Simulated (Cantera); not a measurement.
An isothermal, constant-pressure homogeneous reactor starts with 2.31 % C2H4, 1.44 % O2, 96.2 % N2, equivalence ratio 4.8, at 1400 K and 1.48 atm.

Model: GRI-Mech 3.0 (53 species, 325 reactions), integrated in Cantera. GRI-Mech 3.0 was tuned for natural gas; its chemistry of ethylene as a main component is partial and can be far from experiment. GRI-Mech 3.0 stops at C3 and has no aromatics, soot or wall deposition, so with more carbon than oxygen in the feed, carbon stays in small species such as C2H2 where larger ones or solid carbon would form.

x: mole fraction; the columns are a selection and need not sum to one.

```csv
t (s),x C2H4,x O2,x NO,x HO2,x CH2CO
3.00e-6,0.0231,0.0144,<1e-12,3.42e-11,7.88e-11
1.59e-5,0.0231,0.0144,<1e-12,[?],4.27e-9
8.45e-5,0.0229,0.0143,7.32e-12,[?],7.49e-5
0.000448,0.00860,0.00357,8.17e-8,[?],0.00109
0.00238,0.00404,0.00109,4.22e-8,[?],0.000328
0.0126,0.00134,0.000327,2.43e-8,[?],6.70e-5
0.0669,0.000401,7.85e-5,1.78e-8,[?],1.07e-5
0.355,0.000281,7.24e-6,1.42e-8,3.27e-10,1.28e-6
1.88,0.000284,1.98e-9,7.99e-9,<1e-12,6.34e-7
10.0,0.000299,<1e-12,5.16e-10,<1e-12,5.41e-7
```

### Question
Some entries are withheld; supply them.

### Answer

- 1.59e-5, x HO2: 1.91e-9
- 8.45e-5, x HO2: 2.60e-5
- 0.000448, x HO2: 4.54e-6
- 0.00238, x HO2: 4.72e-7
- 0.0126, x HO2: 6.24e-8
- 0.0669, x HO2: 6.85e-9
